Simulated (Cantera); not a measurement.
What does this Cantera script print?

```python
import numpy as np
import cantera as ct

gas = ct.Solution("gri30.yaml")
gas.TPX = 1273, 1300000, {'CH4': 1, 'CO2': 1.9, 'H2O': 0.13}
reactor = ct.IdealGasConstPressureReactor(gas, energy="off", clone=False)
net = ct.ReactorNet([reactor])
net.rtol, net.atol = 1e-08, 1e-18
show = ['CH4', 'CO2', 'H2O2', 'OH', 'CH2CO']
times = np.geomspace(4e-06, 100, 15)

steps = ct.SolutionArray(gas, extra=["t"])
rows = []
print(f"{'t/s':>10s}{'T/K':>9s}{'P/Pa':>11s}" + "".join(f"{s:>11s}" for s in show))
for t in times:
    while net.time < t:
        t_next = net.step()
        steps.append(gas.state, t=t_next)
    rows.append([np.interp(t, steps.t, y) for y in (steps.T, steps.P, *steps(*show).X.T)])
    print(f"{t:10.3e}{rows[-1][0]:9.1f}{rows[-1][1]:11.4g}" + "".join(f"{x:11.3e}" for x in rows[-1][2:]))
rate = np.gradient(steps.T, steps.t)
print("integrator steps:", len(steps.t))
if steps.T.max() > steps.T[0] + 200:
    print(f"time of steepest temperature rise: {steps.t[rate.argmax()]:.4e} s")
gas.TPX = 1273, 1300000, {'CH4': 1, 'CO2': 1.9, 'H2O': 0.13}
gas.equilibrate("TP")
print(f"equilibrium (TP): T = {gas.T:.1f} K  " + "  ".join(f"{s} {gas[s].X[0]:.3e}" for s in show))
```

Result:

```
       t/s      T/K       P/Pa        CH4        CO2       H2O2         OH      CH2CO
 4.000e-06   1273.0    1.3e+06  3.300e-01  6.271e-01  6.510e-22  2.015e-12  1.499e-22
 1.350e-05   1273.0    1.3e+06  3.300e-01  6.271e-01  1.176e-20  5.939e-12  5.792e-21
 4.559e-05   1273.0    1.3e+06  3.300e-01  6.271e-01  1.704e-19  1.906e-11  2.257e-19
 1.539e-04   1273.0    1.3e+06  3.300e-01  6.271e-01  1.663e-18  5.883e-11  8.614e-18
 5.197e-04   1273.0    1.3e+06  3.300e-01  6.271e-01  6.475e-18  1.160e-10  2.518e-16
 1.755e-03   1273.0    1.3e+06  3.300e-01  6.271e-01  7.423e-18  1.242e-10  3.791e-15
 5.924e-03   1273.0    1.3e+06  3.300e-01  6.271e-01  7.815e-18  1.275e-10  4.616e-14
 2.000e-02   1273.0    1.3e+06  3.299e-01  6.271e-01  9.074e-18  1.378e-10  6.102e-13
 6.752e-02   1273.0    1.3e+06  3.296e-01  6.270e-01  1.260e-17  1.631e-10  1.290e-11
 2.280e-01   1273.0    1.3e+06  3.286e-01  6.268e-01  1.817e-17  1.967e-10  6.533e-10
 7.697e-01   1273.0    1.3e+06  3.249e-01  6.253e-01  2.029e-17  2.081e-10  2.328e-08
 2.599e+00   1273.0    1.3e+06  3.126e-01  6.176e-01  2.551e-17  2.340e-10  2.301e-07
 8.773e+00   1273.0    1.3e+06  2.769e-01  5.815e-01  8.628e-17  4.350e-10  1.292e-06
 2.962e+01   1273.0    1.3e+06  1.951e-01  4.721e-01  9.941e-16  1.483e-09  9.392e-06
 1.000e+02   1273.0    1.3e+06  1.762e-01  4.203e-01  1.600e-15  1.882e-09  8.491e-06
integrator steps: 1268
equilibrium (TP): T = 1273.0 K  CH4 2.470e-03  CO2 9.995e-02  H2O2 8.933e-17  OH 4.446e-10  CH2CO 8.329e-09
```

Detailed kinetics in Cantera: GRI-Mech 3.0 (53 species, 325 reactions). The pressure lies above the range GRI-Mech 3.0 was tuned for (to about 10 atm).
